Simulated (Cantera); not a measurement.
# Reactions in the system Al-N-O

Source: NASA polynomial tables (part measured, part estimated), evaluated in Cantera. Values are per mole of reaction as written; species without (g) are pure solids or liquids, kept so even where they would boil at 1 bar.

NO2(g) + Al(g) ⇌ 2 O(g) + AlN

```csv
T (K),ΔH° (kJ),ΔS° (J/K),ΔG° (kJ),log10 K
300,-183.5,-62.4,-164.8,28.69
2275,-152.2,-28.6,-87.1,2.00
2325,-151.5,-28.3,-85.7,1.92
2375,-150.8,-28.0,-84.3,1.85
2425,-150.2,-27.8,-82.9,1.78
2475,-149.5,-27.5,-81.5,1.72
2525,-148.9,-27.2,-80.1,1.66
2575,-148.3,-27.0,-78.8,1.60
2625,-147.6,-26.8,-77.4,1.54
```

O2(g) + AlN ⇌ Al + NO2(g)

```tsv
T (K)	ΔH° (kJ)	ΔS° (J/K)	ΔG° (kJ)	log10 K	condensed phases
300	352.2	43.2	339.2	-59.06	AlN(s), Al(s)
2275	364.2	55.4	238.1	-5.47	AlN(s), Al(l)
2325	364.3	55.5	235.3	-5.29	AlN(s), Al(l)
2375	364.3	55.5	232.5	-5.11	AlN(s), Al(l)
2425	364.3	55.5	229.8	-4.95	AlN(s), Al(l)
2475	364.4	55.5	227.0	-4.79	AlN(s), Al(l)
2525	364.4	55.5	224.2	-4.64	AlN(s), Al(l)
2575	364.5	55.5	221.4	-4.49	AlN(s), Al(l)
2625	364.5	55.6	218.7	-4.35	AlN(s), Al(l)
```

2 Al + N2O(g) ⇌ 2 N(g) + Al2O(g)

| T (K) | ΔH° (kJ) | ΔS° (J/K) | ΔG° (kJ) | log10 K | condensed phases |
|---|---|---|---|---|---|
| 300 | 718.6 | 282.4 | 633.9 | -110.36 | Al(s) |
| 2275 | 667.2 | 238.3 | 125.0 | -2.87 | Al(l) |
| 2325 | 666.1 | 237.9 | 113.1 | -2.54 | Al(l) |
| 2375 | 665.0 | 237.4 | 101.2 | -2.23 | Al(l) |
| 2425 | 663.9 | 236.9 | 89.4 | -1.92 | Al(l) |
| 2475 | 662.8 | 236.5 | 77.5 | -1.64 | Al(l) |
| 2525 | 661.7 | 236.0 | 65.7 | -1.36 | Al(l) |
| 2575 | 660.6 | 235.6 | 53.9 | -1.09 | Al(l) |
| 2625 | 659.5 | 235.2 | 42.1 | -0.84 | Al(l) |
